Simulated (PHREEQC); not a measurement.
Part of a PHREEQC output (ion-association model, wateq4f.dat) (species under 1e-09 mol/kgw left out):

```
Initial solution 1.

-----------------------------Solution composition------------------------------

	Elements           Molality       Moles

	F                 2.250e-01   2.250e-01
	N(-3)             1.000e-01   1.000e-01

----------------------------Description of solution----------------------------

                                       pH  =   3.079      Charge balance
                                       pe  =   4.000
                        Activity of water  =   0.995
                 Ionic strength (mol/kgw)  =   1.010e-01
                       Mass of water (kg)  =   1.000e+00
                 Total alkalinity (eq/kg)  =  -1.250e-01
                       Temperature (°C)  =  25.00
                  Electrical balance (eq)  =  -2.465e-12
 Percent error, 100*(Cat-|An|)/(Cat+|An|)  =  -0.00
                               Iterations  =   8
                                  Total H  = 1.115374e+02
                                  Total O  = 5.550622e+01

----------------------------Distribution of species----------------------------

                                               Log       Log       Log    mole V
   Species          Molality    Activity  Molality  Activity     Gamma  cm³/mol

   H+              1.012e-03   8.345e-04    -2.995    -3.079    -0.084      0.00
   H2O             5.551e+01   9.951e-01     1.744    -0.002     0.000     18.07
F             2.250e-01
   F-              7.850e-02   5.972e-02    -1.105    -1.224    -0.119     (0)
   HF              7.303e-02   7.475e-02    -1.137    -1.126     0.010     (0)
   HF2-            2.251e-02   1.713e-02    -1.648    -1.766    -0.119     (0)
   H2F2            1.422e-02   1.456e-02    -1.847    -1.837     0.010     (0)
N(-3)         1.000e-01
   NH4+            1.000e-01   7.806e-02    -1.000    -1.108    -0.108     (0)
   NH3             5.331e-08   5.331e-08    -7.273    -7.273     0.000     (0)

------------------------------Saturation indices-------------------------------

  Phase               SI** log IAP   log K(298 K,   1 atm)

  H2(g)           -14.16    -17.31   -3.15  H2
  H2O(g)           -1.51     -0.00    1.51  H2O
  NH3(g)           -9.04     -7.27    1.77  NH3
  O2(g)           -54.88    -57.77   -2.89  O2

**For a gas, SI = log10(fugacity). Fugacity = pressure * phi / 1 atm.
  For ideal gases, phi = 1.
```

What share of the F does its main species hold, and what mean charge does dissolved F carry?

F- holds 35 % of the F; over all its species the charge per F is -0.45.

This is a speciation only: nothing precipitates in the calculation. wateq4f.dat counts part of the HF as a dimer, H2F2, which phreeqc.dat doesn't know; its constant is uncertain. Rows of some solids may be left out of the saturation table. The pe isn't typed and stays at its default of 4, so the indices of metals, sulfur and redox gases mean little.
